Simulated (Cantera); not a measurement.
Source: NASA polynomial tables (part measured, part estimated), evaluated in Cantera. Values are per mole of reaction as written; species without (g) are pure solids or liquids, kept so even where they would boil at 1 bar.

4 N(g) + BCl3(g) + 6 H2(g) ⇌ 3 NH4Cl + BN

```tsv
T (K)	ΔH° (kJ)	ΔS° (J/K)	ΔG° (kJ)	log10 K
300	-2682.4	-1388.0	-2266.0	394.54
375	-2684.0	-1392.9	-2161.7	301.10
400	-2684.0	-1392.8	-2126.9	277.73
425	-2683.6	-1391.9	-2092.1	257.12
450	?	?	?	?
475	-2671.5	-1365.4	-2023.0	222.46
500	?	?	?	?
525	-2672.9	-1368.3	-1954.6	194.47
550	?	?	?	?
575	-2673.5	-1369.3	-1886.2	171.34
600	-2673.4	-1369.2	-1851.9	161.22
625	?	?	?	?
```

Question: Complete the blanks.

Answer: 
- 450, ΔH° (kJ): -2683.0
- 450, ΔS° (J/K): -1390.4
- 450, ΔG° (kJ): -2057.3
- 450, log10 K: 238.80
- 500, ΔH° (kJ): -2672.3
- 500, ΔS° (J/K): -1367.1
- 500, ΔG° (kJ): -1988.8
- 500, log10 K: 207.76
- 550, ΔH° (kJ): -2673.3
- 550, ΔS° (J/K): -1369.0
- 550, ΔG° (kJ): -1920.4
- 550, log10 K: 182.38
- 625, ΔH° (kJ): -2673.2
- 625, ΔS° (J/K): -1368.8
- 625, ΔG° (kJ): -1817.7
- 625, log10 K: 151.91
